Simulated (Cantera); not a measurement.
An isothermal, constant-pressure homogeneous reactor starts with 0.277 % CH₂O, 0.919 % O₂, 98.8 % N₂, equivalence ratio 0.30, at 1123 K and 4.93 atm.

Model: GRI-Mech 3.0 (53 species, 325 reactions), integrated in Cantera.

x: mole fraction; the columns are a selection and need not sum to one.

```json
[
 {"t (s)": "8.00e-6", "x CH₂O": "0.00277", "x O₂": "0.00919", "x OH": "5.07e-11", "x NO₂": "<1e-12", "x H₂O": "7.06e-10", "x C₂H₆": "<1e-12", "x H₂O₂": "6.45e-10"},
 {"t (s)": "3.98e-5", "x CH₂O": "0.00277", "x O₂": "0.00919", "x OH": "1.32e-10", "x NO₂": "<1e-12", "x H₂O": "7.31e-9", "x C₂H₆": "<1e-12", "x H₂O₂": "1.63e-8"},
 {"t (s)": "0.000198", "x CH₂O": "0.00276", "x O₂": "0.00919", "x OH": "[?]", "x NO₂": "<1e-12", "x H₂O": "3.13e-7", "x C₂H₆": "<1e-12", "x H₂O₂": "3.80e-7"},
 {"t (s)": "0.000985", "x CH₂O": "0.00255", "x O₂": "0.00908", "x OH": "[?]", "x NO₂": "<1e-12", "x H₂O": "8.47e-5", "x C₂H₆": "<1e-12", "x H₂O₂": "3.13e-5"},
 {"t (s)": "0.00490", "x CH₂O": "4.05e-7", "x O₂": "0.00795", "x OH": "[?]", "x NO₂": "1.85e-11", "x H₂O": "0.00220", "x C₂H₆": "<1e-12", "x H₂O₂": "1.42e-6"},
 {"t (s)": "0.0244", "x CH₂O": "6.12e-12", "x O₂": "0.00749", "x OH": "[?]", "x NO₂": "1.63e-10", "x H₂O": "0.00265", "x C₂H₆": "<1e-12", "x H₂O₂": "3.17e-7"},
 {"t (s)": "0.121", "x CH₂O": "<1e-12", "x O₂": "0.00708", "x OH": "[?]", "x NO₂": "8.73e-10", "x H₂O": "0.00276", "x C₂H₆": "<1e-12", "x H₂O₂": "7.67e-8"},
 {"t (s)": "0.603", "x CH₂O": "<1e-12", "x O₂": "0.00658", "x OH": "[?]", "x NO₂": "5.28e-9", "x H₂O": "0.00276", "x C₂H₆": "<1e-12", "x H₂O₂": "1.50e-8"},
 {"t (s)": "3.00", "x CH₂O": "<1e-12", "x O₂": "0.00643", "x OH": "[?]", "x NO₂": "8.44e-9", "x H₂O": "0.00277", "x C₂H₆": "<1e-12", "x H₂O₂": "7.37e-11"}
]
```

### Question
Complete the blanks.

### Answer

- 0.000198, x OH: 1.79e-9
- 0.000985, x OH: 1.64e-7
- 0.00490, x OH: 1.27e-6
- 0.0244, x OH: 4.64e-7
- 0.121, x OH: 2.30e-7
- 0.603, x OH: 1.64e-7
- 3.00, x OH: 8.93e-8
